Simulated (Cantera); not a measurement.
Source: NASA polynomial tables (part measured, part estimated), evaluated in Cantera. Values are per mole of reaction as written; species without (g) are pure solids or liquids, kept so even where they would boil at 1 bar. VO: taken at fixed stoichiometry.

a) 0.8 Ta + O2(g) ⇌ 0.4 Ta2O5
b) Nb + O2(g) ⇌ NbO2(g)
c) 2 V + O2(g) ⇌ 2 VO

### Question
Order these by ΔG° at 2223 K, most negative first.

### Answer
c (-513 kJ), a (-450 kJ), b (-250 kJ)
